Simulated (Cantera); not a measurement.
What does this Cantera script print?

```python
import numpy as np
import cantera as ct

gas_names = """
    AL ALH ALN ALO ALOH ALO2 ALO2H AL2 AL2O AL2O2 H HALO HNO HNO2 HNO3 HO2 H2 H2O H2O2 N NH NH2 NH3
    NH2OH NO NO2 NO3 N2 N2H2 N2H4 N2O O OH O2 O3
""".split()
cond_names = """
    AL(cr) AL(L) ALN(s) AL2O3(a) AL2O3(L) H2O(s) H2O(L)
""".split()


# ... load() reads the species with a 1 bar reference pressure and builds the phases ...
atoms = {
    'Al2O3': {'AL': 2, 'O': 3},
    'H2': {'H': 2},
    'N2': {'N': 2},
}
top_T = {'ALN(s)': 2750}  # K; cautious upper limits of use, not melting points


# ... equilibrate(T, P, feed) seeds the gas with the atoms and calls Mixture.equilibrate('TP', solver="vcs", rtol=1e-11, max_steps=5000) ...
results = []
P = 13332.2  # Pa
for T in [848, 923, 998, 1073, 1148, 1223, 1298, 1373, 1448, 1523, 1598, 1673, 1748]:
    for m in [4.6, 6.6, 9.6, 14, 20, 29, 41, 60, 86]:
        feed = {'Al2O3': 1, 'H2': m, 'N2': 0.68}  # mol
        mix = equilibrate(T, P, feed)
        results.append((T, P, feed, dict(zip(mix.species_names, mix.species_moles))))

for T, P, feed, n in results:
    print(f"{T:7g} {feed['H2']:10.4g}  " + (" + ".join(c for c in cond_names if n.get(c, 0) > 1e-12) or "gas only"))
```

It prints:

```
    848        4.6  ALN(s) + AL2O3(a)
    848        6.6  ALN(s) + AL2O3(a)
    848        9.6  ALN(s) + AL2O3(a)
    848         14  ALN(s) + AL2O3(a)
    848         20  ALN(s) + AL2O3(a)
    848         29  ALN(s) + AL2O3(a)
    848         41  ALN(s) + AL2O3(a)
    848         60  ALN(s) + AL2O3(a)
    848         86  ALN(s) + AL2O3(a)
    923        4.6  ALN(s) + AL2O3(a)
    923        6.6  ALN(s) + AL2O3(a)
    923        9.6  ALN(s) + AL2O3(a)
    923         14  ALN(s) + AL2O3(a)
    923         20  ALN(s) + AL2O3(a)
    923         29  ALN(s) + AL2O3(a)
    923         41  ALN(s) + AL2O3(a)
    923         60  ALN(s) + AL2O3(a)
    923         86  ALN(s) + AL2O3(a)
    998        4.6  ALN(s) + AL2O3(a)
    998        6.6  ALN(s) + AL2O3(a)
    998        9.6  ALN(s) + AL2O3(a)
    998         14  ALN(s) + AL2O3(a)
    998         20  ALN(s) + AL2O3(a)
    998         29  ALN(s) + AL2O3(a)
    998         41  ALN(s) + AL2O3(a)
    998         60  ALN(s) + AL2O3(a)
    998         86  ALN(s) + AL2O3(a)
   1073        4.6  ALN(s) + AL2O3(a)
   1073        6.6  ALN(s) + AL2O3(a)
   1073        9.6  ALN(s) + AL2O3(a)
   1073         14  ALN(s) + AL2O3(a)
   1073         20  ALN(s) + AL2O3(a)
   1073         29  ALN(s) + AL2O3(a)
   1073         41  ALN(s) + AL2O3(a)
   1073         60  ALN(s) + AL2O3(a)
   1073         86  ALN(s) + AL2O3(a)
   1148        4.6  ALN(s) + AL2O3(a)
   1148        6.6  ALN(s) + AL2O3(a)
   1148        9.6  ALN(s) + AL2O3(a)
   1148         14  ALN(s) + AL2O3(a)
   1148         20  ALN(s) + AL2O3(a)
   1148         29  ALN(s) + AL2O3(a)
   1148         41  ALN(s) + AL2O3(a)
   1148         60  ALN(s) + AL2O3(a)
   1148         86  ALN(s) + AL2O3(a)
   1223        4.6  ALN(s) + AL2O3(a)
   1223        6.6  ALN(s) + AL2O3(a)
   1223        9.6  ALN(s) + AL2O3(a)
   1223         14  ALN(s) + AL2O3(a)
   1223         20  ALN(s) + AL2O3(a)
   1223         29  ALN(s) + AL2O3(a)
   1223         41  ALN(s) + AL2O3(a)
   1223         60  ALN(s) + AL2O3(a)
   1223         86  ALN(s) + AL2O3(a)
   1298        4.6  ALN(s) + AL2O3(a)
   1298        6.6  ALN(s) + AL2O3(a)
   1298        9.6  ALN(s) + AL2O3(a)
   1298         14  ALN(s) + AL2O3(a)
   1298         20  ALN(s) + AL2O3(a)
   1298         29  ALN(s) + AL2O3(a)
   1298         41  ALN(s) + AL2O3(a)
   1298         60  ALN(s) + AL2O3(a)
   1298         86  ALN(s) + AL2O3(a)
   1373        4.6  ALN(s) + AL2O3(a)
   1373        6.6  ALN(s) + AL2O3(a)
   1373        9.6  ALN(s) + AL2O3(a)
   1373         14  ALN(s) + AL2O3(a)
   1373         20  ALN(s) + AL2O3(a)
   1373         29  ALN(s) + AL2O3(a)
   1373         41  ALN(s) + AL2O3(a)
   1373         60  ALN(s) + AL2O3(a)
   1373         86  ALN(s) + AL2O3(a)
   1448        4.6  ALN(s) + AL2O3(a)
   1448        6.6  ALN(s) + AL2O3(a)
   1448        9.6  ALN(s) + AL2O3(a)
   1448         14  ALN(s) + AL2O3(a)
   1448         20  ALN(s) + AL2O3(a)
   1448         29  ALN(s) + AL2O3(a)
   1448         41  ALN(s) + AL2O3(a)
   1448         60  ALN(s) + AL2O3(a)
   1448         86  ALN(s) + AL2O3(a)
   1523        4.6  ALN(s) + AL2O3(a)
   1523        6.6  ALN(s) + AL2O3(a)
   1523        9.6  ALN(s) + AL2O3(a)
   1523         14  ALN(s) + AL2O3(a)
   1523         20  ALN(s) + AL2O3(a)
   1523         29  ALN(s) + AL2O3(a)
   1523         41  ALN(s) + AL2O3(a)
   1523         60  ALN(s) + AL2O3(a)
   1523         86  ALN(s) + AL2O3(a)
   1598        4.6  ALN(s) + AL2O3(a)
   1598        6.6  ALN(s) + AL2O3(a)
   1598        9.6  ALN(s) + AL2O3(a)
   1598         14  ALN(s) + AL2O3(a)
   1598         20  ALN(s) + AL2O3(a)
   1598         29  ALN(s) + AL2O3(a)
   1598         41  ALN(s) + AL2O3(a)
   1598         60  ALN(s) + AL2O3(a)
   1598         86  ALN(s) + AL2O3(a)
   1673        4.6  ALN(s) + AL2O3(a)
   1673        6.6  ALN(s) + AL2O3(a)
   1673        9.6  ALN(s) + AL2O3(a)
   1673         14  ALN(s) + AL2O3(a)
   1673         20  ALN(s) + AL2O3(a)
   1673         29  ALN(s) + AL2O3(a)
   1673         41  ALN(s) + AL2O3(a)
   1673         60  ALN(s) + AL2O3(a)
   1673         86  AL2O3(a)
   1748        4.6  ALN(s) + AL2O3(a)
   1748        6.6  ALN(s) + AL2O3(a)
   1748        9.6  AL2O3(a)
   1748         14  AL2O3(a)
   1748         20  AL2O3(a)
   1748         29  AL2O3(a)
   1748         41  AL2O3(a)
   1748         60  AL2O3(a)
   1748         86  AL2O3(a)
```

Cantera equilibrium calculation (NASA polynomials, part measured and part estimated; ideal gas, pure solids and liquids). Mutual solubility and eutectic melting of coexisting phases are not modelled.
